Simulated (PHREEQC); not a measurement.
A solution holds 0.011 mol KF, 0.00038 mol Na2HPO4 and 0.00088 mol Ca(NO3)2 per kg of water, at 25 °C. Closed to the air; pH follows from the charge balance.

All values are PHREEQC results (ion-association model, wateq4f.dat), not measurements.

```yaml
pH: 8.19
ionic_strength: 0.0144 mol/kgw
total_alkalinity: 0.380 meq/kg
```

```tsv
species	molality	activity	log γ
K+	0.0110	0.00972	-0.054
F-	0.0109	0.00968	-0.054
NO3-	0.00176	0.00155	-0.055
Ca+2	0.000767	0.000482	-0.202
Na+	0.000756	0.000671	-0.052
HPO4-2	0.000288	0.000180	-0.204
CaHPO4	4.73e-5	4.75e-5	0.001
CaF+	4.56e-5	4.06e-5	-0.050
H2PO4-	2.10e-5	1.87e-5	-0.050
CaPO4-	1.96e-5	1.74e-5	-0.050
KHPO4-	3.83e-6	3.41e-6	-0.050
NaF	3.72e-6	3.74e-6	0.001
OH-	1.75e-6	1.55e-6	-0.054
NaHPO4-	2.64e-7	2.35e-7	-0.050
CaH2PO4+	2.59e-7	2.30e-7	-0.050
HF	9.34e-8	9.37e-8	0.001
```

This is a speciation only: nothing precipitates in the calculation. The solution is supersaturated, for example in Fluorite, Fluorapatite, so a real one may precipitate; this is no full list. H3PO4, which wateq4f.dat lacks, is added to it with the constant of phreeqc.dat.
